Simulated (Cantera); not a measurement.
**Dilute partial oxidation**

An isothermal, constant-pressure homogeneous reactor starts with C2H6 : O2 : N2 = 0.021 : 0.0021 : 1 (molar parts), at 1150 K and 8.50 bar.

Cantera simulation using GRI-Mech 3.0 (53 species, 325 reactions); the numbers are that mechanism's predictions, not measurements. GRI-Mech 3.0 stops at C3 and has no aromatics, soot or wall deposition, so with more carbon than oxygen in the feed, carbon stays in small species such as C2H2 where larger ones or solid carbon would form.

```json
[
 {"t (s)": "2.00e-6", "x C2H6": "0.0205", "x O2": "0.00205", "x CO2": "<1e-12", "x C2H": "<1e-12", "x N2O": "<1e-12", "x H2O2": "<1e-12", "x HCO": "<1e-12"},
 {"t (s)": "1.23e-5", "x C2H6": "0.0205", "x O2": "0.00205", "x CO2": "<1e-12", "x C2H": "<1e-12", "x N2O": "<1e-12", "x H2O2": "<1e-12", "x HCO": "<1e-12"},
 {"t (s)": "7.52e-5", "x C2H6": "0.0205", "x O2": "0.00205", "x CO2": "2.35e-12", "x C2H": "<1e-12", "x N2O": "<1e-12", "x H2O2": "2.11e-10", "x HCO": "<1e-12"},
 {"t (s)": "0.000461", "x C2H6": "0.0205", "x O2": "0.00205", "x CO2": "8.35e-11", "x C2H": "<1e-12", "x N2O": "3.93e-11", "x H2O2": "2.58e-7", "x HCO": "7.32e-12"},
 {"t (s)": "0.00283", "x C2H6": "0.0192", "x O2": "0.00190", "x CO2": "3.63e-8", "x C2H": "<1e-12", "x N2O": "1.12e-9", "x H2O2": "3.83e-6", "x HCO": "1.07e-9"},
 {"t (s)": "0.0173", "x C2H6": "0.00594", "x O2": "0.000132", "x CO2": "1.75e-5", "x C2H": "<1e-12", "x N2O": "5.52e-9", "x H2O2": "8.24e-8", "x HCO": "3.28e-9"},
 {"t (s)": "0.106", "x C2H6": "0.00141", "x O2": "3.16e-7", "x CO2": "2.30e-5", "x C2H": "<1e-12", "x N2O": "5.16e-9", "x H2O2": "6.04e-11", "x HCO": "1.33e-11"},
 {"t (s)": "0.652", "x C2H6": "0.000643", "x O2": "<1e-12", "x CO2": "2.36e-5", "x C2H": "<1e-12", "x N2O": "2.89e-9", "x H2O2": "<1e-12", "x HCO": "6.50e-12"},
 {"t (s)": "4.00", "x C2H6": "0.000484", "x O2": "<1e-12", "x CO2": "2.68e-5", "x C2H": "<1e-12", "x N2O": "1.16e-10", "x H2O2": "<1e-12", "x HCO": "4.59e-12"}
]
```
x: mole fraction; the columns are a selection and need not sum to one.

Equilibrium at this temperature and pressure: C2H6 3.21e-5, O2 <1e-12, CO2 3.23e-9, C2H <1e-12, N2O <1e-12, H2O2 <1e-12, HCO <1e-12 (gas phase only).
